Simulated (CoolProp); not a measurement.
A simple Rankine cycle with diethyl ether: condensing at 310.15 K, boiler at 3.23 MPa, turbine inlet 547 K, turbine efficiency 0.65, pump efficiency 0.6, no recuperator. Each further row changes one setting.

Computed with CoolProp (reference Helmholtz-energy equation of state, Thol 2014).

```
case                             thermal efficiency (%)  net work (kJ/kg)  heat in (kJ/kg)  turbine exit temperature (K)  volume ratio over the turbine
-------------------------------  ----------------------  ----------------  ---------------  ----------------------------  -----------------------------
as stated                                          13.4               106              792                         478.1                           31.1
condensing temperature 302.15 K                    14.2               115              811                         473.7                           41.2
boiler pressure 2.26 MPa                           12.4               100              809                         488.8                           20.7
turbine efficiency 0.55                            11.2              88.6              792                         486.1                           31.7
```
